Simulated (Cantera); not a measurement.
Source: NASA polynomial tables (part measured, part estimated), evaluated in Cantera. Values are per mole of reaction as written; species without (g) are pure solids or liquids, kept so even where they would boil at 1 bar.

N₂(g) + 3 SrF₂ → 2 NF₃(g) + 3 Sr

```csv
T (K),ΔH° (kJ),ΔS° (J/K),ΔG° (kJ),log10 K
623,___,___,___,___
648,___,___,___,___
673,3373.9,214.6,3229.6,-250.66
698,3373.2,213.5,3224.2,-241.28
723,___,___,___,___
748,3371.8,211.6,3213.6,-224.41
773,___,___,___,___
798,3370.5,209.9,3203.0,-209.66
823,3372.4,212.2,3197.8,-202.96
848,3371.8,211.4,3192.5,-196.65
```

### Question
Fill in the missing entries.

### Answer

- 623, ΔH° (kJ): 3375.5
- 623, ΔS° (J/K): 216.9
- 623, ΔG° (kJ): 3240.3
- 623, log10 K: -271.68
- 648, ΔH° (kJ): 3374.7
- 648, ΔS° (J/K): 215.7
- 648, ΔG° (kJ): 3234.9
- 648, log10 K: -260.76
- 723, ΔH° (kJ): 3372.5
- 723, ΔS° (J/K): 212.5
- 723, ΔG° (kJ): 3218.9
- 723, log10 K: -232.55
- 773, ΔH° (kJ): 3371.2
- 773, ΔS° (J/K): 210.7
- 773, ΔG° (kJ): 3208.3
- 773, log10 K: -216.79
